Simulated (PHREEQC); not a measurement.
PHREEQC input (ion-association model, phreeqc.dat):

```
SOLUTION 1
  temp 50
  units mmol/kgw
  pH 7 charge
  N(5) 7.77
  Cu(2) 3.7
  Cl 45
  Na 45
END
```

Output (species under 1e-12 mol/kgw left out):

```
Initial solution 1.

-----------------------------Solution composition------------------------------

	Elements           Molality       Moles

	Cl                4.500e-02   4.500e-02
	Cu(2)             3.700e-03   3.700e-03
	N(5)              7.770e-03   7.770e-03
	Na                4.500e-02   4.500e-02

----------------------------Description of solution----------------------------

                                       pH  =   3.505      Charge balance
                                       pe  =   4.000
    Specific Conductance (µS/cm,  50°C)  = 9269
                        Density (g/cm³)  =   0.99039
                               Volume (L)  =   1.01308
                        Activity of water  =   0.998
                 Ionic strength (mol/kgw)  =   5.538e-02
                       Mass of water (kg)  =   1.000e+00
                 Total alkalinity (eq/kg)  =  -3.700e-04
                       Temperature (°C)  =  50.00
                  Electrical balance (eq)  =   2.043e-11
 Percent error, 100*(Cat-|An|)/(Cat+|An|)  =   0.00
                               Iterations  =   8
                                  Total H  = 1.110128e+02
                                  Total O  = 5.552953e+01

----------------------------Distribution of species----------------------------

                                               Log       Log       Log    mole V
   Species          Molality    Activity  Molality  Activity     Gamma  cm³/mol

   H+              3.701e-04   3.123e-04    -3.432    -3.505    -0.074      0.00
   OH-             2.197e-10   1.750e-10    -9.658    -9.757    -0.099     -3.49
   H2O             5.551e+01   9.983e-01     1.744    -0.001     0.000     18.23
Cl            4.500e-02
   Cl-             4.445e-02   3.555e-02    -1.352    -1.449    -0.097     18.47
   CuCl+           5.301e-04   4.252e-04    -3.276    -3.371    -0.096     -3.85
   CuCl2           1.028e-05   1.042e-05    -4.988    -4.982     0.006     52.33
   CuCl3-          2.465e-09   1.977e-09    -8.608    -8.704    -0.096     (0)
   CuCl4-2         1.382e-12   6.010e-13   -11.860   -12.221    -0.362     (0)
Cu(2)         3.700e-03
   Cu+2            3.159e-03   1.436e-03    -2.500    -2.843    -0.342    -26.48
   CuCl+           5.301e-04   4.252e-04    -3.276    -3.371    -0.096     -3.85
   CuCl2           1.028e-05   1.042e-05    -4.988    -4.982     0.006     52.33
   CuOH+           5.725e-08   4.592e-08    -7.242    -7.338    -0.096     (0)
   Cu2(OH)2+2      2.145e-08   9.111e-09    -7.669    -8.040    -0.372     (0)
   CuCl3-          2.465e-09   1.977e-09    -8.608    -8.704    -0.096     (0)
   Cu(OH)2         3.028e-10   3.067e-10    -9.519    -9.513     0.006     (0)
   CuCl4-2         1.382e-12   6.010e-13   -11.860   -12.221    -0.362     (0)
N(5)          7.770e-03
   NO3-            7.770e-03   6.145e-03    -2.110    -2.211    -0.102     31.40
Na            4.500e-02
   Na+             4.500e-02   3.651e-02    -1.347    -1.438    -0.091     -0.26

------------------------------Saturation indices-------------------------------

  Phase               SI** log IAP   log K(323 K,   1 atm)

  H2(g)           -15.12    -18.26   -3.14  H2
  H2O(g)           -0.92     -0.00    0.92  H2O
  Halite           -4.48     -2.89    1.59  NaCl
  O2(g)           -45.39    -48.42   -3.03  O2

**For a gas, SI = log10(fugacity). Fugacity = pressure * phi / 1 atm.
  For ideal gases, phi = 1.
```

This is a speciation only: nothing precipitates in the calculation. Species that the database lacks are ignored. Constants without temperature data keep their 25 °C values here. Rows of some solids may be left out of the saturation table. The pe isn't typed and stays at its default of 4, so the indices of metals, sulfur and redox gases mean little. Solids whose constants lack an enthalpy keep their 25 °C log K in the table.
